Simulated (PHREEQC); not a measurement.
A solution holds 0.21 mol Na2SO4, 0.077 mol NaHCO3 and 0.67 mol NaCl per kg of water, at 20 °C. Closed to the air; pH follows from the charge balance.

All values are PHREEQC results (Pitzer model, pitzer.dat), not measurements.

Problem. Give the saturation index SI = log(IAP/K) of Trona (Na3H(CO3)2:2H2O), Natron (Na2CO3:10H2O), before anything precipitates. Which could form?

Solution. Trona -4.91; Natron -3.63. All of them are undersaturated. (pH 7.77.)

In brines, pH and single-ion activities rest on the MacInnes convention.
